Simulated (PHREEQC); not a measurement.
Part of a PHREEQC output (ion-association model, wateq4f.dat) (species under 1e-09 mol/kgw left out):

```
Initial solution 1.

-----------------------------Solution composition------------------------------

	Elements           Molality       Moles

	Cl                2.000e-03   2.000e-03
	Na                9.800e-05   9.800e-05
	S(6)              4.900e-05   4.900e-05
	Si                1.100e-05   1.100e-05
	Sr                1.000e-03   1.000e-03

----------------------------Description of solution----------------------------

                                       pH  =   6.564      Charge balance
                                       pe  =   4.000
                        Activity of water  =   1.000
                 Ionic strength (mol/kgw)  =   3.120e-03
                       Mass of water (kg)  =   1.000e+00
                 Total alkalinity (eq/kg)  =  -1.594e-19
                       Temperature (°C)  =  55.00
                  Electrical balance (eq)  =   8.541e-16
 Percent error, 100*(Cat-|An|)/(Cat+|An|)  =   0.00
                               Iterations  =   4
                                  Total H  = 1.110125e+02
                                  Total O  = 5.550646e+01

----------------------------Distribution of species----------------------------

                                               Log       Log       Log    mole V
   Species          Molality    Activity  Molality  Activity     Gamma  cm³/mol

   H+              2.897e-07   2.730e-07    -6.538    -6.564    -0.026      0.00
   OH-             2.764e-07   2.589e-07    -6.559    -6.587    -0.028     (0)
   H2O             5.551e+01   9.999e-01     1.744    -0.000     0.000     18.28
Cl            2.000e-03
   Cl-             2.000e-03   1.874e-03    -2.699    -2.727    -0.028     (0)
Na            9.800e-05
   Na+             9.798e-05   9.190e-05    -4.009    -4.037    -0.028     (0)
   NaSO4-          1.908e-08   1.791e-08    -7.719    -7.747    -0.027     (0)
S(6)          4.900e-05
   SO4-2           4.220e-05   3.272e-05    -4.375    -4.485    -0.111     (0)
   SrSO4           6.782e-06   6.787e-06    -5.169    -5.168     0.000     (0)
   NaSO4-          1.908e-08   1.791e-08    -7.719    -7.747    -0.027     (0)
   HSO4-           1.910e-09   1.791e-09    -8.719    -8.747    -0.028     (0)
Si            1.100e-05
   H4SiO4          1.098e-05   1.099e-05    -4.959    -4.959     0.000     (0)
   H3SiO4-         1.508e-08   1.413e-08    -7.822    -7.850    -0.028     (0)
Sr            1.000e-03
   Sr+2            9.932e-04   7.718e-04    -3.003    -3.112    -0.110     (0)
   SrSO4           6.782e-06   6.787e-06    -5.169    -5.168     0.000     (0)

------------------------------Saturation indices-------------------------------

  Phase               SI** log IAP   log K(328 K,   1 atm)

  Celestite        -0.83     -7.60   -6.77  SrSO4
  Chalcedony       -1.72     -4.96   -3.23  SiO2
  Cristobalite     -1.74     -4.96   -3.22  SiO2
  H2(g)           -21.13    -24.40   -3.27  H2
  H2O(g)           -0.80     -0.00    0.80  H2O
  Halite           -8.41     -6.76    1.64  NaCl
  Mirabilite      -12.72    -12.56    0.16  Na2SO4:10H2O
  O2(g)           -31.74    -34.79   -3.05  O2
  Quartz           -1.38     -4.96   -3.58  SiO2
  Silicagel        -2.24     -4.96   -2.72  SiO2
  SiO2(a)          -2.47     -4.96   -2.49  SiO2
  Thenardite      -12.34    -12.56   -0.22  Na2SO4

**For a gas, SI = log10(fugacity). Fugacity = pressure * phi / 1 atm.
  For ideal gases, phi = 1.
```

Q: What share of the S does its main species hold, and what mean charge does dissolved S carry?

A: SO4-2 holds 86 % of the S; over all its species the charge per S is -1.72.

No solid was allowed to form. At this temperature some constants are extrapolated from 25 °C, and those without enthalpy data are left unchanged. Rows of some solids may be left out of the saturation table. The pe isn't typed and stays at its default of 4, so the indices of metals, sulfur and redox gases mean little. Solids whose constants lack an enthalpy keep their 25 °C log K in the table.
